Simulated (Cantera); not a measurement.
Cantera run:

```python
import numpy as np
import cantera as ct

gas_names = """
    C CO COS CO2 CS CS2 C2 C2O C3 C3O2 C4 C5 Fe FeC5O5 FeO O O2 O3 S SO SO2 SO3 S2 S2O S8
""".split()
cond_names = """
    C(gr) Fe(a) Fe(c) Fe(d) Fe(L) FeC5O5(L) FeO(s) FeO(L) FeS(a) FeS(b) FeS(c) FeS(L) FeSO4(s) FeS2(s)
    Fe2O3(s) Fe2S3O12(s) Fe3O4(s) S(cr1) S(cr2) S(L)
""".split()


def load(file, names, dense=False):
    # The tables refer to 1 bar. Condensed volumes are neglected.
    table = {s.name: s for s in ct.Species.list_from_file(file)}
    out = []
    for n in names:
        d = dict(table[n].input_data)
        d["thermo"] = dict(d["thermo"], **{"reference-pressure": 1e5})
        if dense:
            d["equation-of-state"] = {"model": "constant-volume", "density": "1e6 g/cm^3"}
        out.append(ct.Species.from_dict(d))
    return out


gas = ct.Solution(thermo="ideal-gas", species=load("nasa_gas.yaml", gas_names))
cond = {s.name: ct.Solution(thermo="fixed-stoichiometry", species=[s], name=s.name)
        for s in load("nasa_condensed.yaml", cond_names, dense=True)}
atoms = {
    'Fe2O3': {'Fe': 2, 'O': 3},
    'SO2': {'S': 1, 'O': 2},
    'CO2': {'C': 1, 'O': 2},
}
top_T = {'C(gr)': 4500, 'FeSO4(s)': 950, 'FeS2(s)': 1010, 'Fe2O3(s)': 1830, 'Fe2S3O12(s)': 1100, 'Fe3O4(s)': 1870}  # K; cautious upper limits of use, not melting points


def equilibrate(T, P, feed):
    n = {}
    for name, mol in feed.items():
        for a, k in atoms[name].items():
            n[a] = n.get(a, 0.0) + k * mol
    gas.TPX = T, P, n
    mass = sum(n.values()) * gas.mean_molecular_weight
    gas.equilibrate("TP")
    valid = [c for c in cond.values() if c.min_temp <= T <= top_T.get(c.name, c.max_temp)]
    mix = ct.Mixture([(gas, mass / gas.mean_molecular_weight)] + [(c, 0.0) for c in valid])
    mix.T, mix.P = T, P
    mix.equilibrate("TP", solver="vcs", rtol=1e-11, max_steps=5000)
    return mix


results = []
P = 3800  # Pa
for T in [950, 975, 1000, 1025, 1050, 1075, 1100, 1125, 1150, 1175, 1200, 1225]:
    for m in [0.29, 0.46, 0.63, 0.8, 0.97, 1.1, 1.3, 1.5, 1.7, 1.8]:
        feed = {'Fe2O3': 1, 'SO2': m, 'CO2': 0.36}  # mol
        mix = equilibrate(T, P, feed)
        results.append((T, P, feed, dict(zip(mix.species_names, mix.species_moles))))

for T, P, feed, n in results:
    print(f"{T:7g} {feed['SO2']:10.4g}  " + (" + ".join(c for c in cond_names if n.get(c, 0) > 1e-12) or "gas only"))
```

Result:

```
    950       0.29  Fe2O3(s)
    950       0.46  Fe2O3(s)
    950       0.63  Fe2O3(s)
    950        0.8  Fe2O3(s) + Fe3O4(s)
    950       0.97  Fe2O3(s) + Fe3O4(s)
    950        1.1  Fe2O3(s) + Fe3O4(s)
    950        1.3  Fe2O3(s) + Fe3O4(s)
    950        1.5  Fe2O3(s) + Fe3O4(s)
    950        1.7  Fe2O3(s) + Fe3O4(s)
    950        1.8  Fe2O3(s) + Fe3O4(s)
    975       0.29  Fe2O3(s)
    975       0.46  Fe2O3(s)
    975       0.63  Fe2O3(s) + Fe3O4(s)
    975        0.8  Fe2O3(s) + Fe3O4(s)
    975       0.97  Fe2O3(s) + Fe3O4(s)
    975        1.1  Fe2O3(s) + Fe3O4(s)
    975        1.3  Fe2O3(s) + Fe3O4(s)
    975        1.5  Fe2O3(s) + Fe3O4(s)
    975        1.7  Fe2O3(s) + Fe3O4(s)
    975        1.8  Fe2O3(s) + Fe3O4(s)
   1000       0.29  Fe2O3(s)
   1000       0.46  Fe2O3(s) + Fe3O4(s)
   1000       0.63  Fe2O3(s) + Fe3O4(s)
   1000        0.8  Fe2O3(s) + Fe3O4(s)
   1000       0.97  Fe2O3(s) + Fe3O4(s)
   1000        1.1  Fe2O3(s) + Fe3O4(s)
   1000        1.3  Fe2O3(s) + Fe3O4(s)
   1000        1.5  Fe2O3(s) + Fe3O4(s)
   1000        1.7  Fe2O3(s) + Fe3O4(s)
   1000        1.8  Fe2O3(s) + Fe3O4(s)
   1025       0.29  Fe2O3(s) + Fe3O4(s)
   1025       0.46  Fe2O3(s) + Fe3O4(s)
   1025       0.63  Fe2O3(s) + Fe3O4(s)
   1025        0.8  Fe2O3(s) + Fe3O4(s)
   1025       0.97  Fe2O3(s) + Fe3O4(s)
   1025        1.1  Fe2O3(s) + Fe3O4(s)
   1025        1.3  Fe2O3(s) + Fe3O4(s)
   1025        1.5  Fe2O3(s) + Fe3O4(s)
   1025        1.7  Fe2O3(s) + Fe3O4(s)
   1025        1.8  Fe2O3(s) + Fe3O4(s)
   1050       0.29  Fe2O3(s) + Fe3O4(s)
   1050       0.46  Fe2O3(s) + Fe3O4(s)
   1050       0.63  Fe2O3(s) + Fe3O4(s)
   1050        0.8  Fe2O3(s) + Fe3O4(s)
   1050       0.97  Fe2O3(s) + Fe3O4(s)
   1050        1.1  Fe2O3(s) + Fe3O4(s)
   1050        1.3  Fe2O3(s) + Fe3O4(s)
   1050        1.5  Fe2O3(s) + Fe3O4(s)
   1050        1.7  Fe2O3(s) + Fe3O4(s)
   1050        1.8  Fe2O3(s) + Fe3O4(s)
   1075       0.29  Fe2O3(s) + Fe3O4(s)
   1075       0.46  Fe2O3(s) + Fe3O4(s)
   1075       0.63  Fe2O3(s) + Fe3O4(s)
   1075        0.8  Fe2O3(s) + Fe3O4(s)
   1075       0.97  Fe2O3(s) + Fe3O4(s)
   1075        1.1  Fe2O3(s) + Fe3O4(s)
   1075        1.3  Fe2O3(s) + Fe3O4(s)
   1075        1.5  Fe2O3(s) + Fe3O4(s)
   1075        1.7  Fe2O3(s) + Fe3O4(s)
   1075        1.8  Fe2O3(s) + Fe3O4(s)
   1100       0.29  Fe2O3(s) + Fe3O4(s)
   1100       0.46  Fe2O3(s) + Fe3O4(s)
   1100       0.63  Fe2O3(s) + Fe3O4(s)
   1100        0.8  Fe2O3(s) + Fe3O4(s)
   1100       0.97  Fe2O3(s) + Fe3O4(s)
   1100        1.1  Fe2O3(s) + Fe3O4(s)
   1100        1.3  Fe2O3(s) + Fe3O4(s)
   1100        1.5  Fe2O3(s) + Fe3O4(s)
   1100        1.7  Fe2O3(s) + Fe3O4(s)
   1100        1.8  Fe2O3(s) + Fe3O4(s)
   1125       0.29  Fe2O3(s) + Fe3O4(s)
   1125       0.46  Fe2O3(s) + Fe3O4(s)
   1125       0.63  Fe2O3(s) + Fe3O4(s)
   1125        0.8  Fe2O3(s) + Fe3O4(s)
   1125       0.97  Fe2O3(s) + Fe3O4(s)
   1125        1.1  Fe2O3(s) + Fe3O4(s)
   1125        1.3  Fe2O3(s) + Fe3O4(s)
   1125        1.5  Fe2O3(s) + Fe3O4(s)
   1125        1.7  Fe2O3(s) + Fe3O4(s)
   1125        1.8  Fe2O3(s) + Fe3O4(s)
   1150       0.29  Fe2O3(s) + Fe3O4(s)
   1150       0.46  Fe2O3(s) + Fe3O4(s)
   1150       0.63  Fe2O3(s) + Fe3O4(s)
   1150        0.8  Fe2O3(s) + Fe3O4(s)
   1150       0.97  Fe2O3(s) + Fe3O4(s)
   1150        1.1  Fe2O3(s) + Fe3O4(s)
   1150        1.3  Fe2O3(s) + Fe3O4(s)
   1150        1.5  Fe2O3(s) + Fe3O4(s)
   1150        1.7  Fe2O3(s) + Fe3O4(s)
   1150        1.8  Fe2O3(s) + Fe3O4(s)
   1175       0.29  Fe2O3(s) + Fe3O4(s)
   1175       0.46  Fe2O3(s) + Fe3O4(s)
   1175       0.63  Fe2O3(s) + Fe3O4(s)
   1175        0.8  Fe2O3(s) + Fe3O4(s)
   1175       0.97  Fe2O3(s) + Fe3O4(s)
   1175        1.1  Fe2O3(s) + Fe3O4(s)
   1175        1.3  Fe2O3(s) + Fe3O4(s)
   1175        1.5  Fe2O3(s) + Fe3O4(s)
   1175        1.7  Fe2O3(s) + Fe3O4(s)
   1175        1.8  Fe2O3(s) + Fe3O4(s)
   1200       0.29  Fe2O3(s) + Fe3O4(s)
   1200       0.46  Fe2O3(s) + Fe3O4(s)
   1200       0.63  Fe2O3(s) + Fe3O4(s)
   1200        0.8  Fe2O3(s) + Fe3O4(s)
   1200       0.97  Fe2O3(s) + Fe3O4(s)
   1200        1.1  Fe2O3(s) + Fe3O4(s)
   1200        1.3  Fe2O3(s) + Fe3O4(s)
   1200        1.5  Fe2O3(s) + Fe3O4(s)
   1200        1.7  Fe2O3(s) + Fe3O4(s)
   1200        1.8  Fe2O3(s) + Fe3O4(s)
   1225       0.29  Fe2O3(s) + Fe3O4(s)
   1225       0.46  Fe2O3(s) + Fe3O4(s)
   1225       0.63  Fe2O3(s) + Fe3O4(s)
   1225        0.8  Fe2O3(s) + Fe3O4(s)
   1225       0.97  Fe2O3(s) + Fe3O4(s)
   1225        1.1  Fe2O3(s) + Fe3O4(s)
   1225        1.3  Fe2O3(s) + Fe3O4(s)
   1225        1.5  Fe2O3(s) + Fe3O4(s)
   1225        1.7  Fe2O3(s) + Fe3O4(s)
   1225        1.8  Fe2O3(s) + Fe3O4(s)
```

Cantera equilibrium calculation (NASA polynomials, part measured and part estimated; ideal gas, pure solids and liquids). Mutual solubility and eutectic melting of coexisting phases are not modelled.
